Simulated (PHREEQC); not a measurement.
Consider water at 60 °C with 0.0019 mol HF, 0.013 mol (CH3)4NF and 0.003 mol H3PO4 per kg of water. Closed to the air; pH follows from the charge balance.

The numbers come from PHREEQC with the ion-association model, phreeqc.dat.

This is a speciation only: nothing precipitates in the calculation.

Question: Order these F species by the share of F that they hold, largest first: HF, F-, HF2-.

Answer: F- (68 %), HF (30 %), HF2- (2.6 %)

The pH is 3.77 and the ionic strength 0.0132 mol/kgw. (CH3)4N+ isn't in the database: it is added as a free cation with an ion size of 4 Å. Away from 25 °C the constants follow the database's enthalpies or fits; those with neither stay at their 25 °C values.
